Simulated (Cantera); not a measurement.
A closed system holds: 1 mol Si, 0.25 mol O2, a varied amount of N2, at 0.100 bar.

These are equilibrium values from Cantera (NASA tables, ideal gas, pure condensed phases), not measurements of a reactor. Candidate condensed phases: Si, SiO2, Si2N2O, Si3N4; 16 gas species. N2 is the only nitrogen source here; it is nearly inert below about 1500 K, so the nitride shown seldom forms there in practice. Mutual solubility and eutectic melting of coexisting phases are not modelled. Rates play no part.

What condenses at these points (T in °C, n(N2) in mol): (1500, 160); (1700, 230); (1600, 230); (1500, 160); (1700, 3.6); (1100, 50); (1600, 24); (700, 16)?


```tsv
T (°C)	n(N2) in mol	condensed phases	Si condensed (%)
1500	160	Si2N2O + Si3N4	86.9
1700	230	Si	40.2
1600	230	Si3N4	48.9
1500	160	Si2N2O + Si3N4	86.9
1700	3.6	Si + Si2N2O	83.7
1100	50	Si2N2O	100.0
1600	24	Si2N2O + Si3N4	84.6
700	16	Si2N2O	100.0
```
